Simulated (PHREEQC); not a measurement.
**Alkaline etch or developer: speciation**

Dissolve 0.28 mol KOH and 0.0092 mol K2SiO3 per kg of water at 25 °C. It is in equilibrium with CO2 at log p = -3.4 (atm). Otherwise closed; pH follows from the charge balance.

Computed with PHREEQC (ion-association model, phreeqc.dat).

### Question
Give the saturation index SI = log(IAP/K) of Chalcedony (SiO2), SiO2(a) (SiO2), Quartz (SiO2), before anything precipitates. Which could form?

### Answer
Chalcedony +1.04; SiO2(a) +0.20; Quartz +1.47. Supersaturated: Chalcedony, SiO2(a), Quartz. (pH 9.98.)
